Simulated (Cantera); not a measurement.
Input: 1 mol Ti, 230 mol H₂, 69 mol N₂, held at 1573.15 K and 110 Pa.

These are equilibrium values from Cantera (NASA tables, ideal gas, pure condensed phases), not measurements of a reactor. Candidate condensed phases: Ti, TiN; 10 gas species. TiN: taken at fixed stoichiometry. Equilibrium is a limit: real reactors are often held back by kinetics, nucleation or transport.

Base state: H₂ 0.770, N₂ 0.229, H 0.00108 (mole fractions); condensed: TiN(s).

Problem. What changes in the equilibrium state with this change: pressure from 110 Pa to 12.0 Pa?

Solution. 
```tsv
species	before	after
H₂	0.770	0.768
N₂	0.229	0.229
H	0.00108	0.00326
TiN(s), mol	1.00	1.000
```

Problem. What changes in the equilibrium state with this change: 0.93 mol CO₂ added?

Solution. 
```tsv
species	before	after
H₂	0.770	0.766
N₂	0.229	0.229
CO	0	0.00310
H₂O	0	0.000119
H	0.00108	0.00107
TiN(s), mol	1.00	0.404
Ti₂O₃(s), mol	0	0.298
```
Mutual solubility and eutectic melting of coexisting phases are not modelled. Further candidate phases: C, C₆H₆, C₇H₈, C₈H₁₈, H₂O, TiC, TiO, TiO₂, Ti₂O₃, Ti₃O₅, Ti₄O₇.

Problem. What changes in the equilibrium state with this change: Ti replaced by TiCl₄?

Solution. 
```csv
species,before,after
H₂,0.770,0.758
N₂,0.229,0.228
HCl,0,0.0133
Cl,0,1.49e-5
H,0.00108,0.00107
"TiN(s), mol",1.00,1.000
```
Further candidate phases: NH₄Cl, TiCl₂, TiCl₃, TiCl₄.
